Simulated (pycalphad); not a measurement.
## Effect of Cu content in Si-Cu

Computed with pycalphad from the COST 507 light-alloy database (1999), at 1 atm. These are 1990s assessments: newer ones move some temperatures and phases. Phase fractions are per mole of atoms.

### Question
One of these alloys has its liquidus at 1233 K, its solidus at 1074 K, and holds CU19SI6_ETA 0.79, DIAMOND_A4 0.21 at 950 K. Which?
(A) Si-20.05Cu (at.%)
(B) Si-40.1Cu (at.%)
(C) Si-60.15Cu (at.%)

### Answer
C, Si-60.15Cu (at.%). The others: Si-20.05Cu (at.%), liquidus 1565, solidus 1074; Si-40.1Cu (at.%), liquidus 1420, solidus 1074

Database names, with the compositions (at.%) that they take in these runs: CU19SI6_ETA: Cu 76 Si 24. DIAMOND_A4 is diamond (Si).
